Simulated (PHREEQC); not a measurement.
PHREEQC input (ion-association model, phreeqc.dat):

```
SOLUTION 1
  temp 25
  units mmol/kgw
  pH 7 charge
END
USE solution 1
INCREMENTAL_REACTIONS true
KINETICS 1
  Quartz
    -formula SiO2
    -m0 0.25
    -parms 72 1
  -steps 1000 580 930 1470 2330 3690 5800 9300 14700 23300 36900 58000 93000 147000 233000 369000
  -cvode true
EQUILIBRIUM_PHASES 1
  O2(g) -0.68 10
SELECTED_OUTPUT 1
  -reset false
  -pH true
  -pe true
  -ionic_strength true
  -water true
  -kinetic_reactants Quartz
  -totals Si
  -molalities H+ H4SiO4 OH- O2 H3SiO4- H2SiO4-2
  -saturation_indices Quartz
PRINT
  -reset false
END
```

Selected output (columns that matter, 12 of 16 rows; time (s) added in front):

```
time (s)	pH	mu	Si	m_H+	m_H4SiO4	m_OH-	si_Quartz	dk_Quartz
1000	6.9974	1.0064e-07	3.6577e-10	1.0064e-07	3.6523e-10	1.0064e-07	-5.457	-3.6577e-10
1580	6.9974	1.0064e-07	5.7791e-10	1.0064e-07	5.7707e-10	1.0064e-07	-5.2584	-2.1215e-10
3980	6.9974	1.0064e-07	1.4558e-09	1.0064e-07	1.4536e-09	1.0064e-07	-4.8571	-5.3767e-10
6310	6.9974	1.0064e-07	2.308e-09	1.0065e-07	2.3046e-09	1.0064e-07	-4.657	-8.5222e-10
10000	6.9974	1.0065e-07	3.6576e-09	1.0065e-07	3.6523e-09	1.0064e-07	-4.457	-1.3496e-09
25100	6.9973	1.0065e-07	9.1803e-09	1.0065e-07	9.1668e-09	1.0064e-07	-4.0574	-3.4013e-09
39800	6.9973	1.0065e-07	1.4556e-08	1.0065e-07	1.4535e-08	1.0063e-07	-3.8572	-5.376e-09
100000	6.9973	1.0067e-07	3.6568e-08	1.0067e-07	3.6515e-08	1.0062e-07	-3.4571	-1.3492e-08
158000	6.9972	1.0069e-07	5.777e-08	1.0069e-07	5.7686e-08	1.006e-07	-3.2585	-2.1202e-08
251000	6.9971	1.0071e-07	9.1755e-08	1.0071e-07	9.162e-08	1.0058e-07	-3.0576	-3.3984e-08
631000	6.9966	1.0081e-07	2.3046e-07	1.0081e-07	2.3013e-07	1.0048e-07	-2.6576	-8.502e-08
1e+06	6.9962	1.0091e-07	3.6494e-07	1.0091e-07	3.6441e-07	1.0038e-07	-2.458	-1.3448e-07
```
